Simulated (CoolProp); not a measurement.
A single-stage vapour-compression cycle with the fluid: evaporating at 238.15 K (dew point), condensing at 276.15 K (bubble point), superheat 0 K, subcooling 2 K, compressor efficiency 0.7, no pressure losses. The same conditions are run with several fluids, on thermodynamics alone (safety and materials aside).

Computed with CoolProp (reference Helmholtz-energy equation of state of each fluid (R1234ze(E): Thol 2016; dimethyl ether: Wu 2011; nitrous oxide: Lemmon 2006; n-perfluorobutane: Gao 2022; R21: Platzer 1990; R13: Platzer 1990)). The equations of Platzer and Polt are older, rougher fits.

```csv
fluid,cooling COP,pressure ratio,discharge temperature (K),refrigerating effect (kJ/kg),volumetric capacity (kJ/m³)
R1234ze(E),3.80,5.06,292.7,158,445
dimethyl ether,3.90,4.66,315.2,395,600
nitrous oxide,3.37,3.02,328.3,230,6660
n-perfluorobutane,3.40,5.78,276.2,68.9,180
R21,3.94,6.29,337.9,226,151
R13,3.22,2.97,296.2,82.3,3680
```

The compression ends wet for: n-perfluorobutane.
